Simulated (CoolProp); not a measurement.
A single-stage vapour-compression cycle with the fluid: evaporating at 271.15 K (dew point), condensing at 335.15 K (bubble point), superheat 5 K, subcooling 8 K, compressor efficiency 0.7, no pressure losses. The same conditions are run with several fluids, on thermodynamics alone (safety and materials aside).

Computed with CoolProp (reference Helmholtz-energy equation of state of each fluid (R1234yf: Lemmon 2022; R236EA: Rui 2013; hydrogen sulfide: Lemmon 2006; propane: Lemmon 2009; n-perfluorobutane: Gao 2022)).

Rank R1234yf, R236EA, hydrogen sulfide, propane, n-perfluorobutane by cooling COP, highest first.

R236EA (2.21), hydrogen sulfide (2.17), propane (2.12), R1234yf (2.00), n-perfluorobutane (1.59)

```json
[
 {"fluid": "R1234yf", "pressure ratio": "5.82", "discharge temperature (K)": "346.3", "refrigerating effect (kJ/kg)": "90.8", "volumetric capacity (kJ/m³)": "1460"},
 {"fluid": "R236EA", "pressure ratio": "8.86", "discharge temperature (K)": "339.8", "refrigerating effect (kJ/kg)": "103", "volumetric capacity (kJ/m³)": "504"},
 {"fluid": "hydrogen sulfide", "pressure ratio": "4.65", "discharge temperature (K)": "445.8", "refrigerating effect (kJ/kg)": "346", "volumetric capacity (kJ/m³)": "5560"},
 {"fluid": "propane", "pressure ratio": "4.94", "discharge temperature (K)": "359.3", "refrigerating effect (kJ/kg)": "233", "volumetric capacity (kJ/m³)": "2210"},
 {"fluid": "n-perfluorobutane", "pressure ratio": "7.46", "discharge temperature (K)": "335.1", "refrigerating effect (kJ/kg)": "37.3", "volumetric capacity (kJ/m³)": "411"}
]
```

The compression ends wet for: n-perfluorobutane.
